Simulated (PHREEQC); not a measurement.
Make-up at 25 °C: 0.12 mol HNO3, 3.4e-07 mol H4SiO4 and 0.0012 mol H3BO3 per kg of water. Closed to the air; pH follows from the charge balance.

Model: ion-association model, phreeqc.dat, run in PHREEQC.

### Question
Give the saturation index SI = log(IAP/K) of Chalcedony (SiO2), SiO2(a) (SiO2), Quartz (SiO2), before anything precipitates. Which could form?

### Answer
Chalcedony -2.90; SiO2(a) -3.74; Quartz -2.47. All of them are undersaturated. (pH 1.01.)

A positive SI says that a solid can form, not how fast.
